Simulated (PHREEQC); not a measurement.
Dissolve 0.24 mol ZnCl2 and 0.041 mol MgCl2 per kg of water at 20 °C. Closed to the air; pH follows from the charge balance.

All values are PHREEQC results (ion-association model, wateq4f.dat), not measurements.

| quantity | before | after |
|---|---|---|
| ionic strength (mol/kgw) | 0.719 | 0.161 |
| Cl- (mol/kgw) | 0.484 | 0.108 |
| SI of Brucite (Mg(OH)2) | -9.58 | -9.35 |

**Question.** Name the change that produced these shifts.
A) diluted 2-fold with water
B) ZnCl2 replaced by AlCl3 at the same molality
C) diluted 5-fold with water
D) temperature from 20 to 25 °C
E) ZnCl2 from 0.24 to 0.216 mol/kgw

**Answer.** C, diluted 5-fold with water

This is a speciation only: nothing precipitates in the calculation. The ionic strength passes 0.7 mol/kgw, the rough limit of the ion-association models, in before.
